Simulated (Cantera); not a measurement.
## Thermodynamics of silicon carbide growth, feed Si(CH3)4 + C3H8 + H2

Input: 1 mol Si(CH3)4, 0.018 mol C3H8, a varied amount of H2, equilibrated at 1.00 bar.

Equilibrium computed with Cantera from the NASA thermochemical tables; the gas is ideal and each condensed phase is pure. Candidate condensed phases: C, C6H6, C7H8, C8H18, Si, SiC; 87 gas species. Equilibrium is a limit: real reactors are often held back by kinetics, nucleation or transport.

Stable condensed phases:

```
T in °C \ n(H2) in mol
         6.4 9.7  15  22  34  51  77 120 180 270
   2225    A   A   A   A   A   A   A   A   B   B
   2175    A   A   A   A   A   A   A   A   A   B
   2125    A   A   A   A   A   A   A   A   A   B
   2075    A   A   A   A   A   A   A   A   A   A
   2025    A   A   A   A   A   A   A   A   A   A
   1975    A   A   A   A   A   A   A   A   A   A
   1925    A   A   A   A   A   A   A   A   A   A
   1875    A   A   A   A   A   A   A   A   A   A
   1825    A   A   A   A   A   A   A   A   A   A
   1775    A   A   A   A   A   A   A   A   A   A
   1725    A   A   A   A   A   A   A   A   A   A
   1675    A   A   A   A   A   A   A   A   A   A
   1625    A   A   A   A   A   A   A   A   A   A
```

A: C + SiC; B: SiC.
